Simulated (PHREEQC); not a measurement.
Part of a PHREEQC output (ion-association model, phreeqc.dat) (species under 1e-09 mol/kgw left out):

```
Initial solution 1.

-----------------------------Solution composition------------------------------

	Elements           Molality       Moles

	C(4)              3.398e-02   3.398e-02  Equilibrium with CO2(g)
	K                 3.200e-03   3.200e-03
	S(6)              1.600e-03   1.600e-03
	Si                6.200e-06   6.200e-06

----------------------------Description of solution----------------------------

                                       pH  =   3.934      Charge balance
                                       pe  =   4.000
    Specific Conductance (µS/cm,  25°C)  = 496
                        Density (g/cm³)  =   0.99760
                               Volume (L)  =   1.00419
                        Activity of water  =   0.999
                 Ionic strength (mol/kgw)  =   4.859e-03
                       Mass of water (kg)  =   1.000e+00
                 Total alkalinity (eq/kg)  =   3.671e-17
                       Total CO2 (mol/kg)  =   3.398e-02
                       Temperature (°C)  =  25.00
                  Electrical balance (eq)  =  -8.986e-16
 Percent error, 100*(Cat-|An|)/(Cat+|An|)  =  -0.00
                               Iterations  =   5
                                  Total H  = 1.110127e+02
                                  Total O  = 5.558075e+01

----------------------------Distribution of species----------------------------

                                               Log       Log       Log    mole V
   Species          Molality    Activity  Molality  Activity     Gamma  cm³/mol

   H+              1.247e-04   1.165e-04    -3.904    -3.934    -0.029      0.00
   H2O             5.551e+01   9.993e-01     1.744    -0.000     0.000     18.07
C(4)          3.398e-02
   CO2             3.380e-02   3.384e-02    -1.471    -1.471     0.000     34.43
   HCO3-           1.389e-04   1.291e-04    -3.857    -3.889    -0.032     24.73
   (CO2)2          2.100e-05   2.102e-05    -4.678    -4.677     0.000     68.87
K             3.200e-03
   K+              3.174e-03   2.943e-03    -2.498    -2.531    -0.033      9.04
   KSO4-           2.585e-05   2.403e-05    -4.588    -4.619    -0.032     34.14
S(6)          1.600e-03
   SO4-2           1.560e-03   1.162e-03    -2.807    -2.935    -0.128     14.66
   KSO4-           2.585e-05   2.403e-05    -4.588    -4.619    -0.032     34.14
   HSO4-           1.419e-05   1.316e-05    -4.848    -4.881    -0.032     40.31
Si            6.200e-06
   H4SiO4          6.200e-06   6.207e-06    -5.208    -5.207     0.000     52.08

------------------------------Saturation indices-------------------------------

  Phase               SI** log IAP   log K(298 K,   1 atm)

  Chalcedony       -1.66     -5.21   -3.55  SiO2
  CO2(g)           -0.00     -1.47   -1.47  CO2	 Pressure   1.0 atm, phi 0.994
  H2(g)           -15.92    -19.02   -3.10  H2
  H2O(g)           -1.50     -0.00    1.50  H2O
  O2(g)           -51.45    -54.35   -2.89  O2
  Quartz           -1.23     -5.21   -3.98  SiO2
  SiO2(a)          -2.49     -5.21   -2.71  SiO2

**For a gas, SI = log10(fugacity). Fugacity = pressure * phi / 1 atm.
  For ideal gases, phi = 1.
```

**Question.** What share of the S does its main species hold, and what mean charge does dissolved S carry?

**Answer.** SO4-2 holds 97 % of the S; over all its species the charge per S is -1.97.

This is a speciation only: nothing precipitates in the calculation. Rows of some solids may be left out of the saturation table. The pe isn't typed and stays at its default of 4, so the indices of metals, sulfur and redox gases mean little.
